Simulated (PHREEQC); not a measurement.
**Phosphoric acid bath: speciation**

Solution (25 °C): 140 mmol/kgw NaH2PO4, 0.11 mmol/kgw K2HPO4 and 78 mmol/kgw NiSO4. Closed to the air; pH follows from the charge balance.

Model: ion-association model, wateq4f.dat, run in PHREEQC.

Question: Give the saturation index SI = log(IAP/K) of Morenosite (NiSO4:7H2O), Mirabilite (Na2SO4:10H2O), before anything precipitates. Which could form?

Answer: Morenosite -1.48; Mirabilite -2.93. All of them are undersaturated. (pH 4.43.)

H3PO4, which wateq4f.dat lacks, is added to it with the constant of phreeqc.dat. The database has no phosphate complexes of Ni.

A positive SI says that a solid can form, not how fast.
